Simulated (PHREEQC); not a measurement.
A solution holds 0.17 mol NaHSO4, 0.00039 mol K2HPO4 and 0.55 mol KCl per kg of water, at 15 °C. Closed to the air; pH follows from the charge balance.

Computed with PHREEQC (ion-association model, wateq4f.dat).

Task: Give the saturation index SI = log(IAP/K) of Mirabilite (Na2SO4:10H2O), Halite (NaCl), before anything precipitates. Which could form?

Result: Mirabilite -2.41; Halite -2.97. All of them are undersaturated. (pH 1.17.)

Caution: at this ionic strength the ion-association model is outside its range; a Pitzer model would be the better tool where its parameters exist. H3PO4, which wateq4f.dat lacks, is added to it with the constant of phreeqc.dat.

A positive SI says that a solid can form, not how fast.
